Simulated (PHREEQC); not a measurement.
PHREEQC input (ion-association model, phreeqc.dat):

```
SOLUTION 1
  temp 25
  units mol/kgw
  pH 7 charge
  S(6) 0.0020353
  Cu(2) 6.3e-06
  Fe(3) 8.6e-05
END
```

Output:

```
Initial solution 1.

-----------------------------Solution composition------------------------------

	Elements           Molality       Moles

	Cu(2)             6.300e-06   6.300e-06
	Fe(3)             8.600e-05   8.600e-05
	S(6)              2.035e-03   2.035e-03

----------------------------Description of solution----------------------------

                                       pH  =   2.496      Charge balance
                                       pe  =   4.000
    Specific Conductance (µS/cm,  25°C)  = 1382
                        Density (g/cm³)  =   0.99721
                               Volume (L)  =   1.00300
                        Activity of water  =   1.000
                 Ionic strength (mol/kgw)  =   5.169e-03
                       Mass of water (kg)  =   1.000e+00
                 Total alkalinity (eq/kg)  =  -3.972e-03
                       Temperature (°C)  =  25.00
                  Electrical balance (eq)  =   1.778e-17
 Percent error, 100*(Cat-|An|)/(Cat+|An|)  =   0.00
                               Iterations  =  12
                                  Total H  = 1.110163e+02
                                  Total O  = 5.551437e+01

----------------------------Distribution of species----------------------------

                                               Log       Log       Log    mole V
   Species          Molality    Activity  Molality  Activity     Gamma  cm³/mol

   H+              3.423e-03   3.193e-03    -2.466    -2.496    -0.030      0.00
   OH-             3.427e-12   3.170e-12   -11.465   -11.499    -0.034     -4.06
   H2O             5.551e+01   9.999e-01     1.744    -0.000     0.000     18.07
Cu(2)         6.300e-06
   Cu+2            5.353e-06   3.982e-06    -5.271    -5.400    -0.128    -26.48
   CuSO4           9.468e-07   9.479e-07    -6.024    -6.023     0.001     13.09
   CuOH+           1.347e-11   1.247e-11   -10.871   -10.904    -0.034     (0)
   Cu(OH)2         8.152e-15   8.161e-15   -14.089   -14.088     0.001     (0)
   Cu2(OH)2+2      9.260e-17   6.807e-17   -16.033   -16.167    -0.134     (0)
   Cu(OH)3-        1.663e-25   1.540e-25   -24.779   -24.812    -0.033     (0)
   Cu(OH)4-2       1.309e-35   9.625e-36   -34.883   -35.017    -0.134     (0)
Fe(3)         8.600e-05
   FeSO4+          6.200e-05   5.749e-05    -4.208    -4.240    -0.033     (0)
   FeOH+2          1.230e-05   9.094e-06    -4.910    -5.041    -0.131     (0)
   Fe+3            8.416e-06   4.497e-06    -5.075    -5.347    -0.272     (0)
   Fe(SO4)2-       1.584e-06   1.466e-06    -5.800    -5.834    -0.033     (0)
   Fe(OH)2+        1.016e-06   9.431e-07    -5.993    -6.025    -0.033     (0)
   FeHSO4+2        6.686e-07   4.915e-07    -6.175    -6.308    -0.134     (0)
   Fe2(OH)2+4      7.625e-09   2.226e-09    -8.118    -8.652    -0.535     (0)
   Fe(OH)3         3.801e-11   3.805e-11   -10.420   -10.420     0.001     (0)
   Fe3(OH)4+5      3.003e-12   4.386e-13   -11.522   -12.358    -0.835     (0)
   Fe(OH)4-        1.171e-17   1.087e-17   -16.931   -16.964    -0.033     (0)
H(0)          1.441e-16
   H2              7.207e-17   7.216e-17   -16.142   -16.142     0.001     28.61
O(0)          0.000e+00
   O2              0.000e+00   0.000e+00   -60.097   -60.097     0.001     30.40
S(6)          2.035e-03
   SO4-2           1.578e-03   1.166e-03    -2.802    -2.933    -0.131     14.66
   HSO4-           3.908e-04   3.619e-04    -3.408    -3.441    -0.033     40.31
   FeSO4+          6.200e-05   5.749e-05    -4.208    -4.240    -0.033     (0)
   Fe(SO4)2-       1.584e-06   1.466e-06    -5.800    -5.834    -0.033     (0)
   CuSO4           9.468e-07   9.479e-07    -6.024    -6.023     0.001     13.09
   FeHSO4+2        6.686e-07   4.915e-07    -6.175    -6.308    -0.134     (0)

------------------------------Saturation indices-------------------------------

  Phase               SI** log IAP   log K(298 K,   1 atm)

  Fe(OH)3(a)       -2.75      2.14    4.89  Fe(OH)3
  Goethite          3.14      2.14   -1.00  FeOOH
  H2(g)           -13.04    -16.14   -3.10  H2
  H2O(g)           -1.50     -0.00    1.50  H2O
  Hematite          8.29      4.28   -4.01  Fe2O3
  O2(g)           -57.20    -60.10   -2.89  O2

**For a gas, SI = log10(fugacity). Fugacity = pressure * phi / 1 atm.
  For ideal gases, phi = 1.
```

No solid was allowed to form. The solution is supersaturated, for example in Hematite (slow to form), Goethite (slow to form), so a real one may precipitate; this is no full list. Rows of some solids may be left out of the saturation table. The pe isn't typed and stays at its default of 4, so the indices of metals, sulfur and redox gases mean little.
